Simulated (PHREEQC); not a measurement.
Consider water at 25 °C with 29 mmol/kgw Na2B4O7. Closed to the air; pH follows from the charge balance.

Model: Pitzer model, pitzer.dat, run in PHREEQC.

Problem. Give the saturation index SI = log(IAP/K) of Borax (Na2(B4O5(OH)4):8H2O), Boric_acid,s (B(OH)3), NaBO2:4H2O (NaBO2:4H2O), NaB5O8:5H2O (NaB5O8:5H2O), before anything precipitates. Which could form?

Solution. Borax -2.24; Boric_acid,s -1.33; NaBO2:4H2O -3.09; NaB5O8:5H2O -4.87. All of them are undersaturated. (pH 9.19.)

A positive SI says that a solid can form, not how fast.
